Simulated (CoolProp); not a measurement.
The fluid at 298.15 K and 10 MPa (liquid) is heated at constant pressure to 381.3 K. The same conditions are run with several fluids, on thermodynamics alone (safety and materials aside).

Values from CoolProp's reference Helmholtz-energy equation of state of each fluid (nitrous oxide: Lemmon 2006; sulfur hexafluoride: Guder 2009; propane: Lemmon 2009; 1-butene: Lemmon 2005; benzene: Thol 2012).

**Question.** Rank nitrous oxide, sulfur hexafluoride, propane, 1-butene, benzene by heat (kJ/kg), highest first.

**Answer.** nitrous oxide (258), propane (241), 1-butene (203), benzene (153), sulfur hexafluoride (98.4)

```tsv
fluid	final phase	final density (kg/m³)
nitrous oxide	supercritical	187
sulfur hexafluoride	supercritical	814
propane	supercritical	381
1-butene	liquid	501
benzene	liquid	795
```
